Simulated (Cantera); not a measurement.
A closed system holds: 1 mol SiC, 0.44 mol N₂O, a varied amount of N₂, at 0.0133 bar.

Cantera equilibrium calculation (NASA polynomials, part measured and part estimated; ideal gas, pure solids and liquids). Candidate condensed phases: C, Si, SiC, SiO₂, Si₂N₂O, Si₃N₄; 34 gas species. Mutual solubility and eutectic melting of coexisting phases are not modelled. Kinetics and transport are ignored.

**Question.** What condenses at these points (T in °C, n(N₂) in mol): (1202, 5); (1227, 30); (1177, 18); (1277, 49); (1227, 49)?

**Answer.** 
```json
[
 {"T (°C)": "1202", "n(N₂) in mol": "5", "condensed phases": "C + SiC + Si₂N₂O", "Si condensed (%)": "100.0"},
 {"T (°C)": "1227", "n(N₂) in mol": "30", "condensed phases": "SiC + Si₂N₂O", "Si condensed (%)": "99.9"},
 {"T (°C)": "1177", "n(N₂) in mol": "18", "condensed phases": "C + SiC + Si₂N₂O", "Si condensed (%)": "100.0"},
 {"T (°C)": "1277", "n(N₂) in mol": "49", "condensed phases": "SiC + Si₂N₂O", "Si condensed (%)": "99.6"},
 {"T (°C)": "1227", "n(N₂) in mol": "49", "condensed phases": "SiC + Si₂N₂O", "Si condensed (%)": "99.9"}
]
```
